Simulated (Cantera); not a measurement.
Input: 1 mol Si, a varied amount of H₂O, 5.1 mol H₂, held at 133 Pa.

These are equilibrium values from Cantera (NASA tables, ideal gas, pure condensed phases), not measurements of a reactor. Candidate condensed phases: H₂O, Si, SiO₂; 18 gas species. Mutual solubility and eutectic melting of coexisting phases are not modelled. The tables hold silica as quartz up to 1696 K and as liquid above; real silica turns to tridymite and cristobalite and melts near 1996 K. The numbers say what is thermodynamically allowed, not how fast it happens.

What condenses at these points (T in °C, n(H₂O) in mol): (1775, 0.56); (475, 0.28); (1775, 17); (1275, 8.7); (1375, 4.4); (1575, 0.28); (1375, 17)?


| T (°C) | n(H₂O) in mol | condensed phases | Si condensed (%) |
|---|---|---|---|
| 1775 | 0.56 | Si | 3.4 |
| 475 | 0.28 | Si + SiO₂ | 100.0 |
| 1775 | 17 | gas only | 0.0 |
| 1275 | 8.7 | SiO₂ | 100.0 |
| 1375 | 4.4 | SiO₂ | 99.8 |
| 1575 | 0.28 | Si | 69.1 |
| 1375 | 17 | SiO₂ | 99.9 |
